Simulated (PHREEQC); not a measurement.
PHREEQC input (ion-association model, wateq4f.dat):

```
SOLUTION 1
  temp 85
  units mmol/kgw
  pH 7 charge
  Cl 4.2
  Cd 2.1
  Na 3.2
END
```

Output (species under 1e-08 mol/kgw left out):

```
Initial solution 1.

-----------------------------Solution composition------------------------------

	Elements           Molality       Moles

	Cd                2.100e-03   2.100e-03
	Cl                4.200e-03   4.200e-03
	Na                3.200e-03   3.200e-03

----------------------------Description of solution----------------------------

                                       pH  =   9.596      Charge balance
                                       pe  =   4.000
                        Activity of water  =   1.000
                 Ionic strength (mol/kgw)  =   5.402e-03
                       Mass of water (kg)  =   1.000e+00
                 Total alkalinity (eq/kg)  =   3.200e-03
                       Temperature (°C)  =  85.00
                  Electrical balance (eq)  =   3.345e-13
 Percent error, 100*(Cat-|An|)/(Cat+|An|)  =   0.00
                               Iterations  =   7
                                  Total H  = 1.110156e+02
                                  Total O  = 5.550942e+01

----------------------------Distribution of species----------------------------

                                               Log       Log       Log    mole V
   Species          Molality    Activity  Molality  Activity     Gamma  cm³/mol

   OH-             1.307e-03   1.194e-03    -2.884    -2.923    -0.039     (0)
   H2O             5.551e+01   9.998e-01     1.744    -0.000     0.000     18.60
Cd            2.100e-03
   CdOH+           1.658e-03   1.517e-03    -2.780    -2.819    -0.039     (0)
   CdOHCl          2.178e-04   2.181e-04    -3.662    -3.661     0.001     (0)
   Cd+2            1.625e-04   1.138e-04    -3.789    -3.944    -0.155     (0)
   CdCl+           5.044e-05   4.615e-05    -4.297    -4.336    -0.039     (0)
   Cd(OH)2         7.909e-06   7.918e-06    -5.102    -5.101     0.001     (0)
   Cd2OH+3         1.012e-06   4.541e-07    -5.995    -6.343    -0.348     (0)
   CdCl2           8.295e-07   8.305e-07    -6.081    -6.081     0.001     (0)
Cl            4.200e-03
   Cl-             3.930e-03   3.593e-03    -2.406    -2.445    -0.039     (0)
   CdOHCl          2.178e-04   2.181e-04    -3.662    -3.661     0.001     (0)
   CdCl+           5.044e-05   4.615e-05    -4.297    -4.336    -0.039     (0)
   CdCl2           8.295e-07   8.305e-07    -6.081    -6.081     0.001     (0)
Na            3.200e-03
   Na+             3.200e-03   2.930e-03    -2.495    -2.533    -0.038     (0)

------------------------------Saturation indices-------------------------------

  Phase               SI** log IAP   log K(358 K,   1 atm)

  Cd(gamma)       -23.31    -11.94   11.36  Cd
  Cd(OH)2           1.60     15.25   13.65  Cd(OH)2
  Cd(OH)2(a)        4.07     15.25   11.18  Cd(OH)2
  CdCl2            -7.60     -8.83   -1.23  CdCl2
  CdCl2:2.5H2O     -7.10     -8.83   -1.73  CdCl2:2.5H2O
  CdCl2:H2O        -6.90     -8.83   -1.93  CdCl2:H2O
  CdMetal         -23.22    -11.94   11.28  Cd
  CdOHCl            0.60      3.21    2.61  CdOHCl
  H2(g)           -27.19    -30.56   -3.37  H2
  H2O(g)           -0.22     -0.00    0.22  H2O
  Halite           -6.67     -4.98    1.69  NaCl
  Monteponite       4.52     15.25   10.73  CdO
  O2(g)           -12.03    -15.14   -3.11  O2

**For a gas, SI = log10(fugacity). Fugacity = pressure * phi / 1 atm.
  For ideal gases, phi = 1.
```

This is a speciation only: nothing precipitates in the calculation. Saturation is exceeded, for instance for CdOHCl; the values hold only as long as no solid forms. Constants without temperature data keep their 25 °C values here. Rows of some solids may be left out of the saturation table. The pe isn't typed and stays at its default of 4, so the indices of metals, sulfur and redox gases mean little. Solids whose constants lack an enthalpy keep their 25 °C log K in the table.
